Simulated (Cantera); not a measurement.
Feed: 1 mol SiH4, 0.039 mol C2H2, 48 mol H2.

Method: chemical equilibrium by Gibbs-energy minimisation in Cantera with the NASA 1993 tables (ideal gas, pure condensed phases). Candidate condensed phases: C, C6H6, C7H8, C8H18, Si, SiC; 87 gas species. Mutual solubility and eutectic melting of coexisting phases are not modelled. Equilibrium is a limit: real reactors are often held back by kinetics, nucleation or transport.

Stable condensed phases, one row left out:

```
T in °C \ P in Pa
            100    200    400    790   1600   3200   6300  13000  25000  50000 100000
   2077       A      A      A      A      A      A      A      B      B      B      B
   1977       A      A      A      A      A      C      B      B      B      B      B
   1777       C      C      C      B      B      B      B      B      B      B      B
   1677       C      B      B      B      B      B      B      B      B      B      B
   1577       B      B      B      B      B      B      B      B      B      B      B
   1477       B      B      B      B      B      B      B      B      B      B      B
   1377       B      B      B      B      B      B      B      B      B      B      B
   1277       B      B      B      B      B      B      B      B      B      B      B
   1177       B      B      B      B      B      B      B      B      B      B      B
   1077       B      B      B      B      B      B      B      B      B      B      B
```

A: gas only; B: Si + SiC; C: SiC.

### Question
Give the row for 1877 °C.

### Answer
100: gas only; 200: gas only; 400: SiC; 790: SiC; 1600: Si + SiC; 3200: Si + SiC; 6300: Si + SiC; 13000: Si + SiC; 25000: Si + SiC; 50000: Si + SiC; 100000: Si + SiC.
